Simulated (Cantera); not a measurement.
Ignition delay

Mixture: C₂H₄ : O₂ : N₂ = 1 : 1.67 : 4.83 (molar parts), at 7500 Torr, adiabatic and at constant volume. Ignition delay is the time to a rise of 400 K.

Detailed kinetics in Cantera: GRI-Mech 3.0 (53 species, 325 reactions). GRI-Mech 3.0 was tuned for natural gas; its chemistry of ethylene as a main component is partial and can be far from experiment.

| T0 (K) | delay (ms) |
|---|---|
| 1000 | 55.0 |
| 1050 | 23.1 |
| 1100 | 8.54 |
| 1150 | 2.81 |
| 1200 | 0.841 |
| 1250 | 0.251 |
| 1300 | 0.0838 |

```json
{
 "apparent activation energy between 1200 and 1300 K": "300 kJ/mol"
}
```
